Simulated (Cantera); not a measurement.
Input (Python, Cantera) and output of one run.

```python
import numpy as np
import cantera as ct

gas_names = """
    F FO FO2 F2 F2O O O2 O3 Si SiF SiF2 SiF3 SiF4 SiO SiO2 Si2 Si3
""".split()
cond_names = """
    Si(cr) Si(L) SiO2(Lqz) SiO2(hqz) SiO2(L)
""".split()


# ... load() reads the species with a 1 bar reference pressure and builds the phases ...
atoms = {
    'SiF4': {'Si': 1, 'F': 4},
    'O2': {'O': 2},
}
top_T = {}  # K; cautious upper limits of use, not melting points


# ... equilibrate(T, P, feed) seeds the gas with the atoms and calls Mixture.equilibrate('TP', solver="vcs", rtol=1e-11, max_steps=5000) ...
results = []
feed = {'SiF4': 1, 'O2': 16}  # mol
for P in [5, 17, 59, 210, 710, 2400, 8400, 29000, 100000]:
    for T in [1425, 1475, 1525, 1575, 1625, 1675, 1725, 1775, 1825, 1875, 1925, 1975]:
        mix = equilibrate(T, P, feed)
        results.append((T, P, feed, dict(zip(mix.species_names, mix.species_moles))))

for T, P, feed, n in results:
    print(f"{T:7g} {P:10.4g}  " + (" + ".join(c for c in cond_names if n.get(c, 0) > 1e-12) or "gas only"))
```

It prints:

```
   1425          5  SiO2(hqz)
   1475          5  SiO2(hqz)
   1525          5  SiO2(hqz)
   1575          5  SiO2(hqz)
   1625          5  SiO2(hqz)
   1675          5  SiO2(hqz)
   1725          5  SiO2(L)
   1775          5  SiO2(L)
   1825          5  gas only
   1875          5  gas only
   1925          5  gas only
   1975          5  gas only
   1425         17  SiO2(hqz)
   1475         17  SiO2(hqz)
   1525         17  SiO2(hqz)
   1575         17  SiO2(hqz)
   1625         17  SiO2(hqz)
   1675         17  SiO2(hqz)
   1725         17  SiO2(L)
   1775         17  SiO2(L)
   1825         17  SiO2(L)
   1875         17  gas only
   1925         17  gas only
   1975         17  gas only
   1425         59  SiO2(hqz)
   1475         59  SiO2(hqz)
   1525         59  SiO2(hqz)
   1575         59  SiO2(hqz)
   1625         59  SiO2(hqz)
   1675         59  SiO2(hqz)
   1725         59  SiO2(L)
   1775         59  SiO2(L)
   1825         59  SiO2(L)
   1875         59  SiO2(L)
   1925         59  gas only
   1975         59  gas only
   1425        210  SiO2(hqz)
   1475        210  SiO2(hqz)
   1525        210  SiO2(hqz)
   1575        210  SiO2(hqz)
   1625        210  SiO2(hqz)
   1675        210  SiO2(hqz)
   1725        210  SiO2(L)
   1775        210  SiO2(L)
   1825        210  SiO2(L)
   1875        210  SiO2(L)
   1925        210  SiO2(L)
   1975        210  gas only
   1425        710  SiO2(hqz)
   1475        710  SiO2(hqz)
   1525        710  SiO2(hqz)
   1575        710  SiO2(hqz)
   1625        710  SiO2(hqz)
   1675        710  SiO2(hqz)
   1725        710  SiO2(L)
   1775        710  SiO2(L)
   1825        710  SiO2(L)
   1875        710  SiO2(L)
   1925        710  SiO2(L)
   1975        710  SiO2(L)
   1425       2400  SiO2(hqz)
   1475       2400  SiO2(hqz)
   1525       2400  SiO2(hqz)
   1575       2400  SiO2(hqz)
   1625       2400  SiO2(hqz)
   1675       2400  SiO2(hqz)
   1725       2400  SiO2(L)
   1775       2400  SiO2(L)
   1825       2400  SiO2(L)
   1875       2400  SiO2(L)
   1925       2400  SiO2(L)
   1975       2400  SiO2(L)
   1425       8400  SiO2(hqz)
   1475       8400  SiO2(hqz)
   1525       8400  SiO2(hqz)
   1575       8400  SiO2(hqz)
   1625       8400  SiO2(hqz)
   1675       8400  SiO2(hqz)
   1725       8400  SiO2(L)
   1775       8400  SiO2(L)
   1825       8400  SiO2(L)
   1875       8400  SiO2(L)
   1925       8400  SiO2(L)
   1975       8400  SiO2(L)
   1425    2.9e+04  SiO2(hqz)
   1475    2.9e+04  SiO2(hqz)
   1525    2.9e+04  SiO2(hqz)
   1575    2.9e+04  SiO2(hqz)
   1625    2.9e+04  SiO2(hqz)
   1675    2.9e+04  SiO2(hqz)
   1725    2.9e+04  SiO2(L)
   1775    2.9e+04  SiO2(L)
   1825    2.9e+04  SiO2(L)
   1875    2.9e+04  SiO2(L)
   1925    2.9e+04  SiO2(L)
   1975    2.9e+04  SiO2(L)
   1425      1e+05  SiO2(hqz)
   1475      1e+05  SiO2(hqz)
   1525      1e+05  SiO2(hqz)
   1575      1e+05  SiO2(hqz)
   1625      1e+05  SiO2(hqz)
   1675      1e+05  SiO2(hqz)
   1725      1e+05  SiO2(L)
   1775      1e+05  SiO2(L)
   1825      1e+05  SiO2(L)
   1875      1e+05  SiO2(L)
   1925      1e+05  SiO2(L)
   1975      1e+05  SiO2(L)
```

Equilibrium computed with Cantera from the NASA thermochemical tables; the gas is ideal and each condensed phase is pure. The tables' values for SiF2, SiF3 are old estimates. The tables hold silica as quartz up to 1696 K and as liquid above; real silica turns to tridymite and cristobalite and melts near 1996 K.
